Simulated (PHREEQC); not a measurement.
Consider water at 20 °C with 0.0014 mol CuSO4 and 8e-05 mol NaCl per kg of water. Closed to the air; pH follows from the charge balance.

The numbers come from PHREEQC with the ion-association model, wateq4f.dat.

**Question.** Give the saturation index SI = log(IAP/K) of Antlerite (Cu3(OH)4SO4), Brochantite (Cu4(OH)6SO4), Tenorite (CuO), Atacamite (Cu2(OH)3Cl), Cu(OH)2 (Cu(OH)2), Chalcanthite (CuSO4:5H2O), before anything precipitates. Which could form?

**Answer.** Antlerite +0.75; Brochantite +1.26; Tenorite -0.25; Atacamite -1.89; Cu(OH)2 -1.27; Chalcanthite -3.42. Supersaturated: Antlerite, Brochantite. (pH 5.30.)
